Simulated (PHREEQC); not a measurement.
PHREEQC input (Pitzer model, pitzer.dat):

```
SOLUTION 1
  temp 25
  units mol/kgw
  pH 7 charge
  Na 0.11
END
```

Output (species under 1e-12 mol/kgw left out):

```
Initial solution 1.

-----------------------------Solution composition------------------------------

	Elements           Molality       Moles

	Na                1.100e-01   1.100e-01

----------------------------Description of solution----------------------------

                                       pH  =  12.924      Charge balance
                                       pe  =   4.000
    Specific Conductance (µS/cm,  25°C)  = 22573
                        Density (g/cm³)  =   1.00195
                               Volume (L)  =   1.00244
                        Activity of water  =   0.996
                 Ionic strength (mol/kgw)  =   1.100e-01
                       Mass of water (kg)  =   1.000e+00
                 Total alkalinity (eq/kg)  =   1.100e-01
                       Temperature (°C)  =  25.00
                  Electrical balance (eq)  =  -1.829e-10
 Percent error, 100*(Cat-|An|)/(Cat+|An|)  =  -0.00
                               Iterations  =  14
                         Gamma iterations  =   3
                      Osmotic coefficient  =   0.93102
                         Density of water  =   0.99704
                                  Total H  = 1.111224e+02
                                  Total O  = 5.561622e+01

----------------------------Distribution of species----------------------------

                                                    MacInnes  MacInnes
                                MacInnes       Log       Log       Log    mole V
   Species          Molality    Activity  Molality  Activity     Gamma  cm³/mol

   OH-             1.100e-01   8.456e-02    -0.959    -1.073    -0.114     -3.71
   H2O             5.551e+01   9.963e-01     1.744    -0.002     0.000     18.07
Na            1.100e-01
   Na+             1.100e-01   8.508e-02    -0.959    -1.070    -0.112     -1.07

------------------------------Saturation indices-------------------------------

  Phase               SI** log IAP   log K(298 K,   1 atm)

  H2O(g)           -1.50     -0.00    1.50  H2O

**For a gas, SI = log10(fugacity). Fugacity = pressure * phi / 1 atm.
  For ideal gases, phi = 1.
```

This is a speciation only: nothing precipitates in the calculation. Rows of some solids may be left out of the saturation table. The pe isn't typed and stays at its default of 4, so the indices of metals, sulfur and redox gases mean little.
